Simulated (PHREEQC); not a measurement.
Part of a PHREEQC output (ion-association model, wateq4f.dat) (species under 1e-09 mol/kgw left out):

```
Initial solution 1.

-----------------------------Solution composition------------------------------

	Elements           Molality       Moles

	Cl                3.800e-03   3.800e-03
	K                 1.500e-02   1.500e-02
	Si                4.600e-07   4.600e-07
	Tma               3.800e-03   3.800e-03

----------------------------Description of solution----------------------------

                                       pH  =  12.115      Charge balance
                                       pe  =   4.000
                        Activity of water  =   0.999
                 Ionic strength (mol/kgw)  =   1.880e-02
                       Mass of water (kg)  =   1.000e+00
                 Total alkalinity (eq/kg)  =   1.500e-02
                       Temperature (°C)  =  25.00
                  Electrical balance (eq)  =  -1.735e-18
 Percent error, 100*(Cat-|An|)/(Cat+|An|)  =  -0.00
                               Iterations  =  10
                                  Total H  = 1.110274e+02
                                  Total O  = 5.552122e+01

----------------------------Distribution of species----------------------------

                                               Log       Log       Log    mole V
   Species          Molality    Activity  Molality  Activity     Gamma  cm³/mol

   OH-             1.500e-02   1.305e-02    -1.824    -1.884    -0.060     (0)
   H2O             5.551e+01   9.994e-01     1.744    -0.000     0.000     18.07
Cl            3.800e-03
   Cl-             3.800e-03   3.309e-03    -2.420    -2.480    -0.060     (0)
K             1.500e-02
   K+              1.500e-02   1.306e-02    -1.824    -1.884    -0.060     (0)
Si            4.600e-07
   H3SiO4-         4.055e-07   3.538e-07    -6.392    -6.451    -0.059     (0)
   H2SiO4-2        5.270e-08   3.139e-08    -7.278    -7.503    -0.225     (0)
   H4SiO4          1.831e-09   1.839e-09    -8.737    -8.735     0.002     (0)
Tma           3.800e-03
   Tma+            3.800e-03   3.315e-03    -2.420    -2.479    -0.059     (0)

------------------------------Saturation indices-------------------------------

  Phase               SI** log IAP   log K(298 K,   1 atm)

  Chalcedony       -5.18     -8.73   -3.55  SiO2
  Cristobalite     -5.15     -8.73   -3.59  SiO2
  H2(g)           -32.23    -35.38   -3.15  H2
  H2O(g)           -1.51     -0.00    1.51  H2O
  O2(g)           -18.73    -21.62   -2.89  O2
  Quartz           -4.75     -8.73   -3.98  SiO2
  Silicagel        -5.72     -8.73   -3.02  SiO2
  SiO2(a)          -6.02     -8.73   -2.71  SiO2

**For a gas, SI = log10(fugacity). Fugacity = pressure * phi / 1 atm.
  For ideal gases, phi = 1.
```

Problem. What share of the Si does its main species hold, and what mean charge does dissolved Si carry?

Solution. H3SiO4- holds 88 % of the Si; over all its species the charge per Si is -1.11.

No solid was allowed to form. (CH3)4N+ isn't in the database: it is added as a free cation with an ion size of 4 Å. Rows of some solids may be left out of the saturation table. The pe isn't typed and stays at its default of 4, so the indices of metals, sulfur and redox gases mean little.
